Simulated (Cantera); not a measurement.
An isothermal, constant-pressure homogeneous reactor starts with 0.301 % C2H6, 2.72 % O2, 97.0 % N2, at 1150 K and 210000 Pa.

Detailed kinetics in Cantera: GRI-Mech 3.0 (53 species, 325 reactions).

x: mole fraction; the columns are a selection and need not sum to one.

| t (s) | x C2H6 | x O2 | x C2H | x N2O | x NO | x HO2 | x C2H4 |
|---|---|---|---|---|---|---|---|
| 3.00e-5 | 0.00301 | 0.0272 | <1e-12 | <1e-12 | <1e-12 | 5.19e-10 | 8.31e-10 |
| 0.000147 | 0.00301 | 0.0272 | <1e-12 | <1e-12 | <1e-12 | 2.38e-8 | 3.82e-8 |
| 0.000721 | 0.00300 | 0.0272 | <1e-12 | 2.37e-12 | <1e-12 | 7.40e-7 | 1.31e-6 |
| 0.00353 | 0.00294 | 0.0271 | <1e-12 | 2.24e-10 | <1e-12 | 1.43e-5 | 6.25e-5 |
| 0.0173 | <1e-12 | 0.0178 | <1e-12 | 2.59e-7 | [?] | 4.89e-6 | <1e-12 |
| 0.0849 | <1e-12 | 0.0167 | <1e-12 | 6.06e-7 | [?] | 9.71e-7 | <1e-12 |
| 0.416 | <1e-12 | 0.0166 | <1e-12 | 6.36e-7 | [?] | 2.92e-8 | <1e-12 |
| 2.04 | <1e-12 | 0.0166 | <1e-12 | 4.53e-7 | 2.17e-8 | 8.05e-10 | <1e-12 |
| 10.0 | <1e-12 | 0.0166 | <1e-12 | 8.36e-8 | 2.20e-8 | 4.37e-10 | <1e-12 |

**Question.** What belongs in the gaps?

**Answer.** 
- 0.0173, x NO: 9.86e-9
- 0.0849, x NO: 1.65e-8
- 0.416, x NO: 1.96e-8
